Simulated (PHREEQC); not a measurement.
Solution (25 °C): 0.013 mol (NH4)2SiF6, 0.00087 mol KI, 0.0042 mol NH4HCO3 and 0.025 mol (NH4)2CO3 per kg of water. Closed to the air; pH follows from the charge balance.

All values are PHREEQC results (ion-association model, wateq4f.dat), not measurements.

Problem. The ionic strength comes out as 0.0828 mol/kgw. What activity coefficients do H+, HCO3-, K+, SiF6-2, H3SiO4- get?

Solution. H+ 0.83, HCO3- 0.80, K+ 0.78, SiF6-2 0.40, H3SiO4- 0.78.

No solid was allowed to form. Examples of supersaturated solids here: SiO2(a), Quartz (slow to form). Others may be too. Carbamate, which ammonia and carbonate form, is missing from the database. SiF6-2 is the database's only silicon fluoride.
